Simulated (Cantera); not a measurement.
Charge: 1 mol SF6, 1.3 mol H2O, equilibrated at 1250 K and 55500 Torr.

Method: chemical equilibrium by Gibbs-energy minimisation in Cantera with the NASA 1993 tables (ideal gas, pure condensed phases). Candidate condensed phases: H2O, H2SO4, S; 43 gas species. The ideal-gas law is rough above about 30 bar. The tables' values for SOF2 are old estimates; treat these amounts as uncertain. Kinetics and transport are ignored.

Base state: HF 0.721, SO2F2 0.180, SF6 0.0971, H2F2 0.000763, SF4 0.000401, O2 0.000294, SOF2 0.000188, F 1.38e-5 (mole fractions); condensed: gas only.

Task: What changes in the equilibrium state with this change: temperature from 1250 K to 575 K?

Result: 
```json
[
 {"species": "HF", "before": "0.721", "after": "0.696"},
 {"species": "SO2F2", "before": "0.180", "after": "0.184"},
 {"species": "SF6", "before": "0.0971", "after": "0.0992"},
 {"species": "H2F2", "before": "0.000763", "after": "0.0196"},
 {"species": "SF4", "before": "0.000401", "after": "<1e-9"},
 {"species": "O2", "before": "0.000294", "after": "<1e-9"},
 {"species": "SOF2", "before": "0.000188", "after": "<1e-9"},
 {"species": "H4F4", "before": "1.75e-9", "after": "2.60e-5"}
]
```
